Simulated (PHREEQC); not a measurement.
PHREEQC input (ion-association model, phreeqc.dat):

```
SOLUTION 1
  temp 25
  units mol/kgw
  pH 7 charge
  Cl 0.92081
  Cu(2) 0.35
  Li 0.00081
END
```

Output:

```
Initial solution 1.

-----------------------------Solution composition------------------------------

	Elements           Molality       Moles

	Cl                9.208e-01   9.208e-01
	Cu(2)             3.500e-01   3.500e-01
	Li                8.100e-04   8.100e-04

----------------------------Description of solution----------------------------

                                       pH  =   0.787      Charge balance
                                       pe  =   4.000
    Specific Conductance (µS/cm,  25°C)  = 96494
                        Density (g/cm³)  =   1.04183
                               Volume (L)  =   1.01275
                        Activity of water  =   0.977
                 Ionic strength (mol/kgw)  =   1.026e+00
                       Mass of water (kg)  =   1.000e+00
                 Total alkalinity (eq/kg)  =  -2.200e-01
                       Temperature (°C)  =  25.00
                  Electrical balance (eq)  =   3.411e-12
 Percent error, 100*(Cat-|An|)/(Cat+|An|)  =   0.00
                               Iterations  =  11
                                  Total H  = 1.112324e+02
                                  Total O  = 5.550622e+01

----------------------------Distribution of species----------------------------

                                               Log       Log       Log    mole V
   Species          Molality    Activity  Molality  Activity     Gamma  cm³/mol

   H+              2.200e-01   1.633e-01    -0.658    -0.787    -0.129      0.00
   OH-             1.049e-13   6.053e-14   -12.979   -13.218    -0.239     -2.06
   H2O             5.551e+01   9.768e-01     1.744    -0.010     0.000     18.07
Cl            9.208e-01
   Cl-             7.922e-01   4.811e-01    -0.101    -0.318    -0.217     18.96
   CuCl+           1.032e-01   6.195e-02    -0.986    -1.208    -0.222      2.41
   CuCl2           1.264e-02   1.601e-02    -1.898    -1.796     0.103     31.02
   CuCl3-          4.552e-05   2.733e-05    -4.342    -4.563    -0.222     (0)
   CuCl4-2         3.933e-07   6.589e-08    -6.405    -7.181    -0.776     (0)
Cu(2)         3.500e-01
   Cu+2            2.341e-01   4.784e-02    -0.631    -1.320    -0.690    -25.10
   CuCl+           1.032e-01   6.195e-02    -0.986    -1.208    -0.222      2.41
   CuCl2           1.264e-02   1.601e-02    -1.898    -1.796     0.103     31.02
   CuCl3-          4.552e-05   2.733e-05    -4.342    -4.563    -0.222     (0)
   CuCl4-2         3.933e-07   6.589e-08    -6.405    -7.181    -0.776     (0)
   CuOH+           4.766e-09   2.861e-09    -8.322    -8.544    -0.222     (0)
   Cu2(OH)2+2      8.965e-12   3.581e-12   -11.047   -11.446    -0.399     (0)
   Cu(OH)2         2.822e-14   3.574e-14   -13.549   -13.447     0.103     (0)
   Cu(OH)3-        1.620e-26   1.288e-26   -25.790   -25.890    -0.100     (0)
   Cu(OH)4-2       3.848e-38   1.537e-38   -37.415   -37.813    -0.399     (0)
H(0)          2.982e-13
   H2              1.491e-13   1.889e-13   -12.826   -12.724     0.103     28.61
Li            8.100e-04
   Li+             8.100e-04   5.446e-04    -3.092    -3.264    -0.172     -0.56
O(0)          0.000e+00
   O2              0.000e+00   0.000e+00   -67.055   -66.953     0.103     30.40

------------------------------Saturation indices-------------------------------

  Phase               SI** log IAP   log K(298 K,   1 atm)

  H2(g)            -9.62    -12.72   -3.10  H2
  H2O(g)           -1.51     -0.01    1.50  H2O
  O2(g)           -64.06    -66.95   -2.89  O2

**For a gas, SI = log10(fugacity). Fugacity = pressure * phi / 1 atm.
  For ideal gases, phi = 1.
```

Precipitation was switched off in this run. The ionic strength is past about 0.7 mol/kgw, beyond the range of this activity model, so the values are rough. Rows of some solids may be left out of the saturation table. The pe isn't typed and stays at its default of 4, so the indices of metals, sulfur and redox gases mean little. The printed conductance leaves out ions that have no diffusion coefficient in the database.
